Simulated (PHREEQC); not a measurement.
Solution (25 °C): 0.01 mol/kgw KOH, 0.0063 mol/kgw CO2 and 0.015 mol/kgw K3PO4. Closed to the air; pH follows from the charge balance.

The numbers come from PHREEQC with the ion-association model, phreeqc.dat.

```json
[
 {"quantity": "pH", "before": "11.67", "after": "11.43"},
 {"quantity": "ionic strength (mol/kgw)", "before": "0.0884", "after": "0.0841"},
 {"quantity": "HPO4-2 (mol/kgw)", "before": "0.00822", "after": "0.0101"},
 {"quantity": "PO4-3 (mol/kgw)", "before": "0.00645", "after": "0.00446"},
 {"quantity": "CO3-2 (mol/kgw)", "before": "0.00616", "after": "0.00605"},
 {"quantity": "KHPO4- (mol/kgw)", "before": "0.000333", "after": "0.000416"}
]
```

Q: Which change was made?
A) KOH replaced by K2HPO4 at the same molality
B) KOH replaced by KHSO4 at the same molality
C) CO2 from 0.0063 to 0.00063 mol/kgw
D) 0.0047 mol/kgw HF added

A: D, 0.0047 mol/kgw HF added

Precipitation was switched off in this run.
